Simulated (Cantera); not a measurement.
An isothermal, constant-pressure homogeneous reactor starts with CH4 : H2O = 1 : 1.3 (molar parts), at 1975 K and 0.132 atm.

Detailed kinetics in Cantera: GRI-Mech 3.0 (53 species, 325 reactions).

x: mole fraction; the columns are a selection and need not sum to one.

```json
[
 {"t (s)": "7.00e-5", "x CH4": "0.416", "x H2O": "0.561", "x H2O2": "1.91e-11", "x OH": "7.72e-5", "x O": "6.61e-8", "x CH2O": "…", "x CO": "1.39e-5"},
 {"t (s)": "0.000218", "x CH4": "0.313", "x H2O": "0.529", "x H2O2": "9.19e-11", "x OH": "0.000172", "x O": "2.62e-7", "x CH2O": "…", "x CO": "0.000941"},
 {"t (s)": "0.000679", "x CH4": "0.129", "x H2O": "0.441", "x H2O2": "8.58e-11", "x OH": "0.000165", "x O": "1.92e-7", "x CH2O": "…", "x CO": "0.00549"},
 {"t (s)": "0.00211", "x CH4": "0.0432", "x H2O": "0.387", "x H2O2": "8.24e-11", "x OH": "0.000162", "x O": "1.84e-7", "x CH2O": "…", "x CO": "0.0159"},
 {"t (s)": "0.00658", "x CH4": "0.0165", "x H2O": "0.331", "x H2O2": "7.71e-11", "x OH": "0.000157", "x O": "2.20e-7", "x CH2O": "…", "x CO": "0.0420"},
 {"t (s)": "0.0205", "x CH4": "0.0116", "x H2O": "0.245", "x H2O2": "3.87e-11", "x OH": "0.000111", "x O": "1.90e-7", "x CH2O": "…", "x CO": "0.0943"},
 {"t (s)": "0.0638", "x CH4": "0.00714", "x H2O": "0.153", "x H2O2": "1.35e-11", "x OH": "6.52e-5", "x O": "1.45e-7", "x CH2O": "…", "x CO": "0.159"},
 {"t (s)": "0.199", "x CH4": "0.00298", "x H2O": "0.0898", "x H2O2": "4.44e-12", "x OH": "3.74e-5", "x O": "1.07e-7", "x CH2O": "…", "x CO": "0.208"},
 {"t (s)": "0.619", "x CH4": "0.000416", "x H2O": "0.0664", "x H2O2": "2.45e-12", "x OH": "2.78e-5", "x O": "8.91e-8", "x CH2O": "…", "x CO": "0.226"},
 {"t (s)": "1.93", "x CH4": "1.11e-8", "x H2O": "0.0649", "x H2O2": "2.47e-12", "x OH": "2.79e-5", "x O": "9.25e-8", "x CH2O": "8.65e-9", "x CO": "0.227"},
 {"t (s)": "6.00", "x CH4": "1.03e-9", "x H2O": "0.0649", "x H2O2": "2.47e-12", "x OH": "2.79e-5", "x O": "9.25e-8", "x CH2O": "8.65e-9", "x CO": "0.227"}
]
```

Question: Fill in the missing entries.

Answer: 
- 7.00e-5, x CH2O: 4.85e-5
- 0.000218, x CH2O: 0.000223
- 0.000679, x CH2O: 8.41e-5
- 0.00211, x CH2O: 2.89e-5
- 0.00658, x CH2O: 1.15e-5
- 0.0205, x CH2O: 5.23e-6
- 0.0638, x CH2O: 1.70e-6
- 0.199, x CH2O: 3.86e-7
- 0.619, x CH2O: 4.69e-8
